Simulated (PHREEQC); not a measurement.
Part of a PHREEQC output (ion-association model, wateq4f.dat) (species under 1e-09 mol/kgw left out):

```
Initial solution 1.

-----------------------------Solution composition------------------------------

	Elements           Molality       Moles

	Cl                9.700e-03   9.700e-03
	Na                1.100e-01   1.100e-01
	S(6)              2.650e-01   2.650e-01
	Zn                2.100e-01   2.100e-01

----------------------------Description of solution----------------------------

                                       pH  =   2.568      Charge balance
                                       pe  =   4.000
                        Activity of water  =   0.993
                 Ionic strength (mol/kgw)  =   4.961e-01
                       Mass of water (kg)  =   1.000e+00
                 Total alkalinity (eq/kg)  =  -9.700e-03
                       Temperature (°C)  =  20.00
                  Electrical balance (eq)  =   6.584e-11
 Percent error, 100*(Cat-|An|)/(Cat+|An|)  =   0.00
                               Iterations  =  14
                                  Total H  = 1.110221e+02
                                  Total O  = 5.656622e+01

----------------------------Distribution of species----------------------------

                                               Log       Log       Log    mole V
   Species          Molality    Activity  Molality  Activity     Gamma  cm³/mol

   H+              3.528e-03   2.703e-03    -2.452    -2.568    -0.116      0.00
   H2O             5.551e+01   9.928e-01     1.744    -0.003     0.000     18.05
Cl            9.700e-03
   Cl-             9.260e-03   5.985e-03    -2.033    -2.223    -0.190     (0)
   ZnCl+           4.364e-04   2.849e-04    -3.360    -3.545    -0.185     (0)
   ZnCl2           1.560e-06   1.749e-06    -5.807    -5.757     0.050     (0)
   ZnCl3-          1.745e-08   1.139e-08    -7.758    -7.943    -0.185     (0)
   ZnOHCl          1.437e-09   1.611e-09    -8.842    -8.793     0.050     (0)
Na            1.100e-01
   Na+             1.012e-01   7.198e-02    -0.995    -1.143    -0.148     (0)
   NaSO4-          8.796e-03   6.105e-03    -2.056    -2.214    -0.159     (0)
S(6)          2.650e-01
   SO4-2           8.391e-02   1.748e-02    -1.076    -1.757    -0.681     (0)
   ZnSO4           7.780e-02   8.721e-02    -1.109    -1.059     0.050     (0)
   Zn(SO4)2-2      4.416e-02   1.288e-02    -1.355    -1.890    -0.535     (0)
   NaSO4-          8.796e-03   6.105e-03    -2.056    -2.214    -0.159     (0)
   HSO4-           6.172e-03   4.127e-03    -2.210    -2.384    -0.175     (0)
Zn            2.100e-01
   Zn+2            8.760e-02   2.213e-02    -1.057    -1.655    -0.597     (0)
   ZnSO4           7.780e-02   8.721e-02    -1.109    -1.059     0.050     (0)
   Zn(SO4)2-2      4.416e-02   1.288e-02    -1.355    -1.890    -0.535     (0)
   ZnCl+           4.364e-04   2.849e-04    -3.360    -3.545    -0.185     (0)
   ZnCl2           1.560e-06   1.749e-06    -5.807    -5.757     0.050     (0)
   ZnCl3-          1.745e-08   1.139e-08    -7.758    -7.943    -0.185     (0)
   ZnOH+           8.248e-09   6.062e-09    -8.084    -8.217    -0.134     (0)
   ZnOHCl          1.437e-09   1.611e-09    -8.842    -8.793     0.050     (0)

------------------------------Saturation indices-------------------------------

  Phase               SI** log IAP   log K(293 K,   1 atm)

  Bianchite        -1.67     -3.43   -1.76  ZnSO4:6H2O
  Goslarite        -1.43     -3.43   -2.00  ZnSO4:7H2O
  H2(g)           -13.14    -16.26   -3.13  H2
  H2O(g)           -1.64     -0.00    1.64  H2O
  Halite           -4.94     -3.37    1.57  NaCl
  Mirabilite       -2.72     -4.07   -1.35  Na2SO4:10H2O
  O2(g)           -58.64    -61.50   -2.85  O2
  Thenardite       -3.87     -4.04   -0.17  Na2SO4
  Zincite(c)       -7.93      3.48   11.41  ZnO
  Zincosite        -6.66     -3.41    3.25  ZnSO4
  Zn(OH)2-a        -8.97      3.48   12.45  Zn(OH)2
  Zn(OH)2-b        -8.27      3.48   11.75  Zn(OH)2
  Zn(OH)2-c        -8.72      3.48   12.20  Zn(OH)2
  Zn(OH)2-e        -8.02      3.48   11.50  Zn(OH)2
  Zn(OH)2-g        -8.23      3.48   11.71  Zn(OH)2
  Zn2(OH)2SO4      -7.44      0.06    7.50  Zn2(OH)2SO4
  Zn2(OH)3Cl      -13.04      2.16   15.20  Zn2(OH)3Cl
  Zn3O(SO4)2      -23.14     -3.35   19.80  ZnO:2ZnSO4
  Zn4(OH)6SO4     -21.39      7.01   28.40  Zn4(OH)6SO4
  Zn5(OH)8Cl2     -30.70      7.80   38.50  Zn5(OH)8Cl2
  ZnCl2           -13.35     -6.10    7.25  ZnCl2
  ZnMetal         -35.87     -9.65   26.22  Zn
  ZnO(a)           -7.83      3.48   11.31  ZnO
  ZnSO4:H2O        -2.98     -3.42   -0.44  ZnSO4:H2O

**For a gas, SI = log10(fugacity). Fugacity = pressure * phi / 1 atm.
  For ideal gases, phi = 1.
```

Task: What share of the Zn does its main species hold, and what mean charge does dissolved Zn carry?

Result: Zn+2 holds 42 % of the Zn; over all its species the charge per Zn is 0.42.

Precipitation was switched off in this run. Rows of some solids may be left out of the saturation table. The pe isn't typed and stays at its default of 4, so the indices of metals, sulfur and redox gases mean little.
